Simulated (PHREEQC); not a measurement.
Part of a PHREEQC output (ion-association model, wateq4f.dat) (species under 1e-09 mol/kgw left out):

```
Initial solution 1.

-----------------------------Solution composition------------------------------

	Elements           Molality       Moles

	Cl                3.994e-02   3.994e-02
	Na                3.900e-02   3.900e-02
	Ni                4.700e-04   4.700e-04
	S(6)              8.800e-02   8.800e-02
	Zn                8.800e-02   8.800e-02

----------------------------Description of solution----------------------------

                                       pH  =   5.479      Charge balance
                                       pe  =   4.000
                        Activity of water  =   0.997
                 Ionic strength (mol/kgw)  =   2.213e-01
                       Mass of water (kg)  =   1.000e+00
                 Total alkalinity (eq/kg)  =  -6.050e-17
                       Temperature (°C)  =  20.00
                  Electrical balance (eq)  =   1.596e-13
 Percent error, 100*(Cat-|An|)/(Cat+|An|)  =   0.00
                               Iterations  =   9
                                  Total H  = 1.110124e+02
                                  Total O  = 5.585822e+01

----------------------------Distribution of species----------------------------

                                               Log       Log       Log    mole V
   Species          Molality    Activity  Molality  Activity     Gamma  cm³/mol

   H+              4.171e-06   3.316e-06    -5.380    -5.479    -0.100      0.00
   OH-             2.913e-09   2.041e-09    -8.536    -8.690    -0.155     (0)
   H2O             5.551e+01   9.966e-01     1.744    -0.001     0.000     18.05
Cl            3.994e-02
   Cl-             3.867e-02   2.730e-02    -1.413    -1.564    -0.151     (0)
   ZnCl+           1.206e-03   8.595e-04    -2.919    -3.066    -0.147     (0)
   ZnCl2           2.288e-05   2.407e-05    -4.641    -4.618     0.022     (0)
   NiCl+           8.398e-06   6.251e-06    -5.076    -5.204    -0.128     (0)
   ZnOHCl          3.780e-06   3.977e-06    -5.423    -5.400     0.022     (0)
   ZnCl3-          1.004e-06   7.152e-07    -5.998    -6.146    -0.147     (0)
   NiCl2           5.889e-07   6.196e-07    -6.230    -6.208     0.022     (0)
   ZnCl4-2         3.240e-08   9.400e-09    -7.489    -8.027    -0.537     (0)
Na            3.900e-02
   Na+             3.718e-02   2.752e-02    -1.430    -1.560    -0.131     (0)
   NaSO4-          1.824e-03   1.352e-03    -2.739    -2.869    -0.130     (0)
Ni            4.700e-04
   Ni+2            2.970e-04   9.116e-05    -3.527    -4.040    -0.513     (0)
   NiSO4           1.637e-04   1.723e-04    -3.786    -3.764     0.022     (0)
   NiCl+           8.398e-06   6.251e-06    -5.076    -5.204    -0.128     (0)
   NiCl2           5.889e-07   6.196e-07    -6.230    -6.208     0.022     (0)
   Ni(SO4)2-2      3.189e-07   9.788e-08    -6.496    -7.009    -0.513     (0)
   NiOH+           3.554e-09   2.645e-09    -8.449    -8.578    -0.128     (0)
S(6)          8.800e-02
   SO4-2           3.562e-02   1.013e-02    -1.448    -1.995    -0.546     (0)
   ZnSO4           3.175e-02   3.341e-02    -1.498    -1.476     0.022     (0)
   Zn(SO4)2-2      9.316e-03   2.860e-03    -2.031    -2.544    -0.513     (0)
   NaSO4-          1.824e-03   1.352e-03    -2.739    -2.869    -0.130     (0)
   NiSO4           1.637e-04   1.723e-04    -3.786    -3.764     0.022     (0)
   HSO4-           4.054e-06   2.933e-06    -5.392    -5.533    -0.140     (0)
   Ni(SO4)2-2      3.189e-07   9.788e-08    -6.496    -7.009    -0.513     (0)
Zn            8.800e-02
   Zn+2            4.569e-02   1.464e-02    -1.340    -1.835    -0.494     (0)
   ZnSO4           3.175e-02   3.341e-02    -1.498    -1.476     0.022     (0)
   Zn(SO4)2-2      9.316e-03   2.860e-03    -2.031    -2.544    -0.513     (0)
   ZnCl+           1.206e-03   8.595e-04    -2.919    -3.066    -0.147     (0)
   ZnCl2           2.288e-05   2.407e-05    -4.641    -4.618     0.022     (0)
   ZnOH+           4.407e-06   3.280e-06    -5.356    -5.484    -0.128     (0)
   ZnOHCl          3.780e-06   3.977e-06    -5.423    -5.400     0.022     (0)
   ZnCl3-          1.004e-06   7.152e-07    -5.998    -6.146    -0.147     (0)
   ZnCl4-2         3.240e-08   9.400e-09    -7.489    -8.027    -0.537     (0)
   Zn(OH)2         1.582e-08   1.665e-08    -7.801    -7.779     0.022     (0)

------------------------------Saturation indices-------------------------------

  Phase               SI** log IAP   log K(293 K,   1 atm)

  Bianchite        -2.08     -3.84   -1.76  ZnSO4:6H2O
  Bunsenite        -5.83      6.92   12.75  NiO
  Goslarite        -1.84     -3.84   -2.00  ZnSO4:7H2O
  H2(g)           -18.96    -22.09   -3.13  H2
  H2O(g)           -1.64     -0.00    1.64  H2O
  Halite           -4.69     -3.12    1.57  NaCl
  Mirabilite       -3.78     -5.13   -1.35  Na2SO4:10H2O
  Morenosite       -3.65     -6.05   -2.40  NiSO4:7H2O
  Ni(OH)2          -3.50      6.92   10.42  Ni(OH)2
  Ni4(OH)6SO4     -17.29     14.71   32.00  Ni4(OH)6SO4
  O2(g)           -47.00    -49.85   -2.85  O2
  Retgersite       -3.99     -6.04   -2.05  NiSO4:6H2O
  Thenardite       -4.94     -5.12   -0.17  Na2SO4
  Zincite(c)       -2.29      9.12   11.41  ZnO
  Zincosite        -7.08     -3.83    3.25  ZnSO4
  Zn(OH)2-a        -3.33      9.12   12.45  Zn(OH)2
  Zn(OH)2-b        -2.63      9.12   11.75  Zn(OH)2
  Zn(OH)2-c        -3.08      9.12   12.20  Zn(OH)2
  Zn(OH)2-e        -2.38      9.12   11.50  Zn(OH)2
  Zn(OH)2-g        -2.59      9.12   11.71  Zn(OH)2
  Zn2(OH)2SO4      -2.21      5.29    7.50  Zn2(OH)2SO4
  Zn2(OH)3Cl       -4.00     11.20   15.20  Zn2(OH)3Cl
  Zn3O(SO4)2      -18.33      1.46   19.80  ZnO:2ZnSO4
  Zn4(OH)6SO4      -4.87     23.53   28.40  Zn4(OH)6SO4
  Zn5(OH)8Cl2      -6.98     31.52   38.50  Zn5(OH)8Cl2
  ZnCl2           -12.21     -4.96    7.25  ZnCl2
  ZnMetal         -36.05     -9.83   26.22  Zn
  ZnO(a)           -2.19      9.12   11.31  ZnO
  ZnSO4:H2O        -3.39     -3.83   -0.44  ZnSO4:H2O

**For a gas, SI = log10(fugacity). Fugacity = pressure * phi / 1 atm.
  For ideal gases, phi = 1.
```

### Question
What share of the Zn does its main species hold, and what mean charge does dissolved Zn carry?

### Answer
Zn+2 holds 52 % of the Zn; over all its species the charge per Zn is 0.84.

No solid was allowed to form. Rows of some solids may be left out of the saturation table. The pe isn't typed and stays at its default of 4, so the indices of metals, sulfur and redox gases mean little.
